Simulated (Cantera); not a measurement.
Input (Python, Cantera):

```python
import numpy as np
import cantera as ct

gas = ct.Solution("gri30.yaml")
gas.TPX = 1425, 100000, {'C2H4': 0.013, 'O2': 0.009, 'N2': 1}
inlet = ct.Reservoir(gas, clone=True)

reactor = ct.IdealGasConstPressureReactor(gas, energy="off", clone=False)
exhaust = ct.Reservoir(gas, clone=True)
tau = [11, 2.5, 0.54, 0.12, 0.027, 0.0059, 0.0013][0]
for a, b in ((inlet, reactor), (reactor, exhaust)):
    ct.MassFlowController(a, b, mdot=lambda t: reactor.mass / tau)
net = ct.ReactorNet([reactor])
show = ['C2H4', 'O2', 'CH4', 'N2O', 'C2H2']

rows = []
print(f"{'tau/s':>10s}{'T/K':>9s}" + "".join(f"{s:>11s}" for s in show))
for tau in [11, 2.5, 0.54, 0.12, 0.027, 0.0059, 0.0013]:
    net.initial_time = 0.0
    net.advance(30 * tau)
    before = gas.X
    net.advance(40 * tau)
    drift = np.max(np.abs(gas.X - before) / (gas.X + 1e-9))
    rows.append([gas.T, *gas[show].X, drift])
    print(f"{tau:10.3e}{gas.T:9.1f}" + "".join(f"{x:11.3e}" for x in gas[show].X))
```

Result:

```
     tau/s      T/K       C2H4         O2        CH4        N2O       C2H2
 1.100e+01   1425.0  8.696e-05  6.367e-05  1.086e-03  8.468e-11  6.807e-03
 2.500e+00   1425.0  1.410e-04  1.370e-04  9.384e-04  1.970e-10  7.057e-03
 5.400e-01   1425.0  2.543e-04  2.768e-04  8.057e-04  3.809e-10  7.132e-03
 1.200e-01   1425.0  4.797e-04  5.246e-04  7.212e-04  6.530e-10  7.018e-03
 2.700e-02   1425.0  9.440e-04  9.619e-04  6.848e-04  1.090e-09  6.650e-03
 5.900e-03   1425.0  1.956e-03  1.745e-03  6.675e-04  1.712e-09  5.842e-03
 1.300e-03   1425.0  3.931e-03  3.056e-03  5.891e-04  2.158e-09  4.424e-03
```

Model: GRI-Mech 3.0 (53 species, 325 reactions), integrated in Cantera. GRI-Mech 3.0 was tuned for natural gas; its chemistry of ethylene as a main component is partial and can be far from experiment. GRI-Mech 3.0 stops at C3 and has no aromatics, soot or wall deposition, so with more carbon than oxygen in the feed, carbon stays in small species such as C2H2 where larger ones or solid carbon would form.
